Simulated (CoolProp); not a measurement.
A simple Rankine cycle with R1234ze(Z): condensing at 306.15 K, boiler at 2.75 MPa, turbine inlet 439 K, turbine efficiency 0.6, pump efficiency 0.7, no recuperator. Each further row changes one setting.

The numbers come from the reference Helmholtz-energy equation of state, Akasaka 2019 in CoolProp.

```json
[
 {"case": "as stated", "thermal efficiency (%)": "11.1", "net work (kJ/kg)": "32.7", "heat in (kJ/kg)": "295", "turbine exit temperature (K)": "370.4", "volume ratio over the turbine": "13.9"},
 {"case": "condensing temperature 298.15 K", "thermal efficiency (%)": "11.9", "net work (kJ/kg)": "36.5", "heat in (kJ/kg)": "305", "turbine exit temperature (K)": "365.5", "volume ratio over the turbine": "18.1"},
 {"case": "boiler pressure 1.92 MPa", "thermal efficiency (%)": "10.0", "net work (kJ/kg)": "31.0", "heat in (kJ/kg)": "310", "turbine exit temperature (K)": "386.8", "volume ratio over the turbine": "8.81"},
 {"case": "turbine efficiency 0.5", "thermal efficiency (%)": "9.1", "net work (kJ/kg)": "26.7", "heat in (kJ/kg)": "295", "turbine exit temperature (K)": "376.4", "volume ratio over the turbine": "14.1"}
]
```
